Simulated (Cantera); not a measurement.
Charge: 1 mol TiC, 0.48 mol N2, held at 101000 Pa.

Method: chemical equilibrium by Gibbs-energy minimisation in Cantera with the NASA 1993 tables (ideal gas, pure condensed phases). Candidate condensed phases: C, Ti, TiC, TiN; 26 gas species. Ions and electrons are included (thermal ionisation). TiC: taken at fixed stoichiometry. Rates play no part. All values below are at 3000 K.

Base state: N2 0.998, Ti 0.00103, CN 0.000863, C2N2 6.71e-5, N 1.38e-5, C 1.34e-5 (mole fractions); condensed: TiC(s).

What changes in the equilibrium state with this change: 0.00025 mol O2 added?


| species | before | after |
|---|---|---|
| N2 | 0.998 | 0.997 |
| Ti | 0.00103 | 0.00165 |
| CO | 0 | 0.00104 |
| C2N2 | 6.71e-5 | 2.64e-5 |
| CN | 0.000863 | 0.000542 |
| C | 1.34e-5 | 8.38e-6 |
| N | 1.38e-5 | 1.38e-5 |
| TiC(s), mol | 1.000 | 0.999 |
Further candidate phases: TiO, TiO2, Ti2O3, Ti3O5, Ti4O7.
